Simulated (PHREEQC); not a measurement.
PHREEQC input (ion-association model, wateq4f.dat):

```
SOLUTION_MASTER_SPECIES
  Tma  Tma+  0  Tma  74.145  # tetramethylammonium, taken as a free cation
SOLUTION_SPECIES
  Tma+ = Tma+
    -log_k 0
    -gamma 4.0 0
SOLUTION 1
  temp 20
  units mol/kgw
  pH 7 charge
  Tma 0.049
  B 7.7e-05
END
```

Output (species under 1e-08 mol/kgw left out):

```
Initial solution 1.

-----------------------------Solution composition------------------------------

	Elements           Molality       Moles

	B                 7.700e-05   7.700e-05
	Tma               4.900e-02   4.900e-02

----------------------------Description of solution----------------------------

                                       pH  =  12.769      Charge balance
                                       pe  =   4.000
                        Activity of water  =   0.998
                 Ionic strength (mol/kgw)  =   4.900e-02
                       Mass of water (kg)  =   1.000e+00
                 Total alkalinity (eq/kg)  =   4.900e-02
                       Temperature (°C)  =  20.00
                  Electrical balance (eq)  =  -7.633e-17
 Percent error, 100*(Cat-|An|)/(Cat+|An|)  =  -0.00
                               Iterations  =   9
                                  Total H  = 1.110615e+02
                                  Total O  = 5.555537e+01

----------------------------Distribution of species----------------------------

                                               Log       Log       Log    mole V
   Species          Molality    Activity  Molality  Activity     Gamma  cm³/mol

   OH-             4.892e-02   3.983e-02    -1.310    -1.400    -0.089     (0)
   H2O             5.551e+01   9.983e-01     1.744    -0.001     0.000     18.05
B             7.700e-05
   H2BO3-          7.698e-05   6.189e-05    -4.114    -4.208    -0.095     (0)
   H3BO3           1.986e-08   2.008e-08    -7.702    -7.697     0.005     (0)
Tma           4.900e-02
   Tma+            4.900e-02   4.013e-02    -1.310    -1.397    -0.087     (0)

------------------------------Saturation indices-------------------------------

  Phase               SI** log IAP   log K(293 K,   1 atm)

  H2(g)           -33.54    -36.67   -3.13  H2
  H2O(g)           -1.64     -0.00    1.64  H2O
  O2(g)           -17.84    -20.69   -2.85  O2

**For a gas, SI = log10(fugacity). Fugacity = pressure * phi / 1 atm.
  For ideal gases, phi = 1.
```

No solid was allowed to form. (CH3)4N+ isn't in the database: it is added as a free cation with an ion size of 4 Å. Rows of some solids may be left out of the saturation table. The pe isn't typed and stays at its default of 4, so the indices of metals, sulfur and redox gases mean little.
